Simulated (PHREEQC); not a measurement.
Predominance of Mn at 25 °C: total Mn 2e-06 mol/kgw, in an inert sodium salt; pH is set by adding NaOH or an inert acid, and the ionic strength runs from 0.0010 to 0.14 mol/kgw over the map. No CO2 enters from the air. The second axis is pe, inside the stability field of water, with full redox equilibrium. The run lets Pyrochroite, Pyrolusite, Manganite, Hausmannite, Bixbyite precipitate or redissolve, and no other solid.  Each point names the form that holds most of the Mn.

The numbers come from PHREEQC with the ion-association model, wateq4f.dat.

Problem. Which form predominates at each of these points? (1) pH 10, pe 8 (Eh 0.47 V); (2) pH 13, pe -10 (Eh -0.59 V); (3) pH 13, pe 6.5 (Eh 0.38 V); (4) pH 2, pe 15.5 (Eh 0.92 V); (5) pH 13, pe -7 (Eh -0.41 V); (6) pH 12, pe -2.5 (Eh -0.15 V).

Solution. (1) Pyrolusite (solid); (2) Pyrochroite (solid); (3) Pyrolusite (solid); (4) Mn+2; (5) Pyrochroite (solid); (6) Hausmannite (solid).

Phases and species missing from the database can't appear, and slow reactions may keep a real system off this map.
